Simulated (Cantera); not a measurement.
**Hydrogen reduction and annealing atmospheres: SiO2 + H2 + N2**

Charge: 1 mol SiO2, a varied amount of H2, 22 mol N2, at 4.00 bar.

Cantera equilibrium calculation (NASA polynomials, part measured and part estimated; ideal gas, pure solids and liquids). Candidate condensed phases: H2O, Si, SiO2, Si2N2O, Si3N4; 35 gas species. N2 is the only nitrogen source here; it is nearly inert below about 1500 K, so the nitride shown seldom forms there in practice. Mutual solubility and eutectic melting of coexisting phases are not modelled. The tables hold silica as quartz up to 1696 K and as liquid above; real silica turns to tridymite and cristobalite and melts near 1996 K. Equilibrium is a limit: real reactors are often held back by kinetics, nucleation or transport.

Task: Map the stable condensed phases over T = 450, 550, 650, 750, 850, 950, 1050, 1150, 1250, 1350, 1450, 1550, 1650 °C and n(H2) in mol = 110, 130, 160, 200, 250, 310, 390, 490, 600, 750.

Result: 
```
T in °C \ n(H2) in mol
         110 130 160 200 250 310 390 490 600 750
   1650    A   A   A   A   A   A   A   B   B   B
   1550    C   C   C   A   A   A   A   A   A   A
   1450    C   C   C   C   C   C   C   C   C   C
   1350    C   C   C   C   C   C   C   C   C   C
   1250    C   C   C   C   C   C   C   C   C   C
   1150    C   C   C   C   C   C   C   C   C   C
   1050    C   C   C   C   C   C   C   C   C   C
    950    C   C   C   C   C   C   C   C   C   C
    850    C   C   C   C   C   C   C   C   C   C
    750    C   C   C   C   C   C   C   C   C   C
    650    C   C   C   C   C   C   C   C   C   C
    550    C   C   C   C   C   C   C   C   C   C
    450    C   C   C   C   C   C   C   C   C   C
```
A: SiO2; B: gas only; C: SiO2 + Si2N2O.
